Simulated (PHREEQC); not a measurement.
PHREEQC input (ion-association model, phreeqc.dat):

```
SOLUTION 1
  temp 3.4
  units mol/kgw
  pH 7 charge
  Cl 0.4226
  Mn(2) 0.21
  Na 0.0026
END
```

Output:

```
Initial solution 1.

-----------------------------Solution composition------------------------------

	Elements           Molality       Moles

	Cl                4.226e-01   4.226e-01
	Mn(2)             2.100e-01   2.100e-01
	Na                2.600e-03   2.600e-03

----------------------------Description of solution----------------------------

                                       pH  =   6.387      Charge balance
                                       pe  =   4.000
    Specific Conductance (µS/cm,   3°C)  = 15449
                        Density (g/cm³)  =   1.02305
                               Volume (L)  =   1.00345
                        Activity of water  =   0.990
                 Ionic strength (mol/kgw)  =   5.117e-01
                       Mass of water (kg)  =   1.000e+00
                 Total alkalinity (eq/kg)  =   2.044e-15
                       Temperature (°C)  =   3.40
                  Electrical balance (eq)  =   6.325e-10
 Percent error, 100*(Cat-|An|)/(Cat+|An|)  =   0.00
                               Iterations  =   4
                                  Total H  = 1.110124e+02
                                  Total O  = 5.550622e+01

----------------------------Distribution of species----------------------------

                                               Log       Log       Log    mole V
   Species          Molality    Activity  Molality  Activity     Gamma  cm³/mol

   H+              5.338e-07   4.105e-07    -6.273    -6.387    -0.114      0.00
   OH-             6.049e-09   3.865e-09    -8.218    -8.413    -0.194     -4.62
   H2O             5.551e+01   9.903e-01     1.744    -0.004     0.000     18.02
Cl            4.226e-01
   Cl-             3.599e-01   2.364e-01    -0.444    -0.626    -0.183     17.38
   MnCl+           5.470e-02   3.758e-02    -1.262    -1.425    -0.163    -11.35
   MnCl2           3.446e-03   3.877e-03    -2.463    -2.411     0.051    124.10
   MnCl3-          3.675e-04   2.524e-04    -3.435    -3.598    -0.163     45.45
H(0)          2.674e-24
   H2              1.337e-24   1.504e-24   -23.874   -23.823     0.051     28.64
Mn(2)         2.100e-01
   Mn+2            1.515e-01   3.902e-02    -0.820    -1.409    -0.589    -17.55
   MnCl+           5.470e-02   3.758e-02    -1.262    -1.425    -0.163    -11.35
   MnCl2           3.446e-03   3.877e-03    -2.463    -2.411     0.051    124.10
   MnCl3-          3.675e-04   2.524e-04    -3.435    -3.598    -0.163     45.45
   MnOH+           5.278e-07   3.625e-07    -6.278    -6.441    -0.163     (0)
   Mn(OH)3-        1.264e-17   8.681e-18   -16.898   -17.061    -0.163     (0)
Na            2.600e-03
   Na+             2.600e-03   1.888e-03    -2.585    -2.724    -0.139     -2.07
   NaOH            6.486e-22   7.297e-22   -21.188   -21.137     0.051     (0)
O(0)          0.000e+00
   O2              0.000e+00   0.000e+00   -52.310   -52.259     0.051     28.05

------------------------------Saturation indices-------------------------------

  Phase               SI** log IAP   log K(276 K,   1 atm)

  H2(g)           -20.80    -23.82   -3.03  H2
  H2O(g)           -2.11     -0.00    2.11  H2O
  Halite           -4.90     -3.35    1.55  NaCl
  Hausmannite     -11.94     54.85   66.79  Mn3O4
  Manganite        -3.60     21.74   25.34  MnOOH
  O2(g)           -49.56    -52.26   -2.70  O2
  Pyrochroite      -3.84     11.36   15.20  Mn(OH)2
  Pyrolusite      -12.98     32.13   45.11  MnO2:H2O

**For a gas, SI = log10(fugacity). Fugacity = pressure * phi / 1 atm.
  For ideal gases, phi = 1.
```

This is a speciation only: nothing precipitates in the calculation. Species that the database lacks are ignored. At this temperature some constants are extrapolated from 25 °C, and those without enthalpy data are left unchanged. Rows of some solids may be left out of the saturation table. The pe isn't typed and stays at its default of 4, so the indices of metals, sulfur and redox gases mean little. The printed conductance leaves out ions that have no diffusion coefficient in the database. Solids whose constants lack an enthalpy keep their 25 °C log K in the table.
